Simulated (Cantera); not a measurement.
Standard-state values (1 bar) from the NASA 1993 polynomials, evaluated with Cantera. Values are per mole of reaction as written; species without (g) are pure solids or liquids, kept so even where they would boil at 1 bar.

Cl2(g) + 2 Li3N + 8 H(g) = 6 Li(g) + 2 NH4Cl

| T (K) | ΔH° (kJ) | ΔS° (J/K) | ΔG° (kJ) | log10 K |
|---|---|---|---|---|
| 300 | -1088.3 | -243.8 | -1015.2 | 176.75 |
| 398 | -1093.1 | -257.8 | -990.5 | 130.00 |
| 423 | (withheld) | (withheld) | (withheld) | (withheld) |
| 448 | (withheld) | (withheld) | (withheld) | (withheld) |
| 473 | -1089.1 | -249.4 | -971.2 | 107.25 |
| 498 | -1091.4 | -254.1 | -964.9 | 101.20 |
| 523 | (withheld) | (withheld) | (withheld) | (withheld) |
| 548 | -1095.9 | -262.8 | -951.9 | 90.74 |
| 573 | (withheld) | (withheld) | (withheld) | (withheld) |
| 598 | -1100.4 | -270.5 | -938.6 | 81.98 |
| 623 | -1102.5 | -274.1 | -931.8 | 78.12 |

**Question.** Some entries are withheld; supply them.

**Answer.** 
- 423, ΔH° (kJ): -1094.2
- 423, ΔS° (J/K): -260.5
- 423, ΔG° (kJ): -984.0
- 423, log10 K: 121.51
- 448, ΔH° (kJ): -1095.3
- 448, ΔS° (J/K): -262.9
- 448, ΔG° (kJ): -977.5
- 448, log10 K: 113.97
- 523, ΔH° (kJ): -1093.7
- 523, ΔS° (J/K): -258.6
- 523, ΔG° (kJ): -958.5
- 523, log10 K: 95.72
- 573, ΔH° (kJ): -1098.2
- 573, ΔS° (J/K): -266.7
- 573, ΔG° (kJ): -945.3
- 573, log10 K: 86.17
